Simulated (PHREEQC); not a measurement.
Part of a PHREEQC output (ion-association model, wateq4f.dat) (species under 1e-09 mol/kgw left out):

```
Initial solution 1.

-----------------------------Solution composition------------------------------

	Elements           Molality       Moles

	Ni                5.200e-03   5.200e-03
	S(6)              4.120e-02   4.120e-02

----------------------------Description of solution----------------------------

                                       pH  =   1.502      Charge balance
                                       pe  =   4.000
                        Activity of water  =   0.999
                 Ionic strength (mol/kgw)  =   5.573e-02
                       Mass of water (kg)  =   1.000e+00
                 Total alkalinity (eq/kg)  =  -7.200e-02
                       Temperature (°C)  =  77.00
                  Electrical balance (eq)  =   2.971e-12
 Percent error, 100*(Cat-|An|)/(Cat+|An|)  =   0.00
                               Iterations  =   9
                                  Total H  = 1.110844e+02
                                  Total O  = 5.567102e+01

----------------------------Distribution of species----------------------------

                                               Log       Log       Log    mole V
   Species          Molality    Activity  Molality  Activity     Gamma  cm³/mol

   H+              3.767e-02   3.148e-02    -1.424    -1.502    -0.078      0.00
   H2O             5.551e+01   9.986e-01     1.744    -0.001     0.000     18.50
Ni            5.200e-03
   Ni+2            4.096e-03   1.648e-03    -2.388    -2.783    -0.395     (0)
   NiSO4           1.103e-03   1.118e-03    -2.957    -2.952     0.006     (0)
   Ni(SO4)2-2      2.421e-07   9.743e-08    -6.616    -7.011    -0.395     (0)
S(6)          4.120e-02
   HSO4-           3.433e-02   2.736e-02    -1.464    -1.563    -0.099     (0)
   SO4-2           5.768e-03   2.376e-03    -2.239    -2.624    -0.385     (0)
   NiSO4           1.103e-03   1.118e-03    -2.957    -2.952     0.006     (0)
   Ni(SO4)2-2      2.421e-07   9.743e-08    -6.616    -7.011    -0.395     (0)

------------------------------Saturation indices-------------------------------

  Phase               SI** log IAP   log K(350 K,   1 atm)

  Bunsenite        -9.63      0.22    9.85  NiO
  H2(g)           -11.00    -14.35   -3.34  H2
  H2O(g)           -0.37     -0.00    0.36  H2O
  Morenosite       -3.37     -5.41   -2.04  NiSO4:7H2O
  Ni(OH)2         -13.89      0.22   14.11  Ni(OH)2
  Ni4(OH)6SO4     -36.75     -4.75   32.00  Ni4(OH)6SO4
  O2(g)           -46.30    -49.40   -3.10  O2
  Retgersite       -3.49     -5.41   -1.92  NiSO4:6H2O

**For a gas, SI = log10(fugacity). Fugacity = pressure * phi / 1 atm.
  For ideal gases, phi = 1.
```

Problem. What share of the S does its main species hold, and what mean charge does dissolved S carry?

Solution. HSO4- holds 83 % of the S; over all its species the charge per S is -1.11.

This is a speciation only: nothing precipitates in the calculation. Species that the database lacks are ignored. Away from 25 °C the constants follow the database's enthalpies or fits; those with neither stay at their 25 °C values. Rows of some solids may be left out of the saturation table. The pe isn't typed and stays at its default of 4, so the indices of metals, sulfur and redox gases mean little. Solids whose constants lack an enthalpy keep their 25 °C log K in the table.
